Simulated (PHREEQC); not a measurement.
Metal-bearing waste water

Dissolve 4.4 mmol/kgw Pb(NO3)2, 0.12 mmol/kgw CaCl2, 0.29 mmol/kgw NaF and 59 mmol/kgw Na2SO4 at 10 °C. Closed to the air; pH follows from the charge balance.

Model: ion-association model, wateq4f.dat, run in PHREEQC.

Give the saturation index SI = log(IAP/K) of Fluorite (CaF2), Litharge (PbO), before anything precipitates. Which could form?

Fluorite -1.24; Litharge -5.33. All of them are undersaturated. (pH 5.76.)

Away from 25 °C the constants follow the database's enthalpies or fits; those with neither stay at their 25 °C values.
